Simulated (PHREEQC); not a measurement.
PHREEQC input (ion-association model, wateq4f.dat):

```
SOLUTION 1
  temp 20
  units mol/kgw
  pH 7 charge
  F 0.01154
  N(-3) 0.00054
  S(6) 0.00082
END
```

Output (species under 1e-08 mol/kgw left out):

```
Initial solution 1.

-----------------------------Solution composition------------------------------

	Elements           Molality       Moles

	F                 1.154e-02   1.154e-02
	N(-3)             5.400e-04   5.400e-04
	S(6)              8.200e-04   8.200e-04

----------------------------Description of solution----------------------------

                                       pH  =   2.515      Charge balance
                                       pe  =   4.000
                        Activity of water  =   1.000
                 Ionic strength (mol/kgw)  =   4.467e-03
                       Mass of water (kg)  =   1.000e+00
                 Total alkalinity (eq/kg)  =  -1.264e-02
                       Temperature (°C)  =  20.00
                  Electrical balance (eq)  =   2.728e-13
 Percent error, 100*(Cat-|An|)/(Cat+|An|)  =   0.00
                               Iterations  =   7
                                  Total H  = 1.110272e+02
                                  Total O  = 5.550950e+01

----------------------------Distribution of species----------------------------

                                               Log       Log       Log    mole V
   Species          Molality    Activity  Molality  Activity     Gamma  cm³/mol

   H+              3.259e-03   3.054e-03    -2.487    -2.515    -0.028      0.00
   H2O             5.551e+01   9.997e-01     1.744    -0.000     0.000     18.05
F             1.154e-02
   HF              8.693e-03   8.702e-03    -2.061    -2.060     0.000     (0)
   F-              2.233e-03   2.077e-03    -2.651    -2.683    -0.031     (0)
   H2F2            2.356e-04   2.358e-04    -3.628    -3.627     0.000     (0)
   HF2-            7.149e-05   6.650e-05    -4.146    -4.177    -0.031     (0)
N(-3)         5.400e-04
   NH4+            5.365e-04   4.995e-04    -3.270    -3.301    -0.031     (0)
   NH4SO4-         3.499e-06   3.262e-06    -5.456    -5.487    -0.030     (0)
S(6)          8.200e-04
   SO4-2           6.713e-04   5.069e-04    -3.173    -3.295    -0.122     (0)
   HSO4-           1.452e-04   1.352e-04    -3.838    -3.869    -0.031     (0)
   NH4SO4-         3.499e-06   3.262e-06    -5.456    -5.487    -0.030     (0)

------------------------------Saturation indices-------------------------------

  Phase               SI** log IAP   log K(293 K,   1 atm)

  H2(g)           -13.03    -16.16   -3.13  H2
  H2O(g)           -1.64     -0.00    1.64  H2O
  NH3(g)          -12.06    -10.19    1.87  NH3
  O2(g)           -58.85    -61.70   -2.85  O2

**For a gas, SI = log10(fugacity). Fugacity = pressure * phi / 1 atm.
  For ideal gases, phi = 1.
```

Precipitation was switched off in this run. Species that the database lacks are ignored. Rows of some solids may be left out of the saturation table. The pe isn't typed and stays at its default of 4, so the indices of metals, sulfur and redox gases mean little.
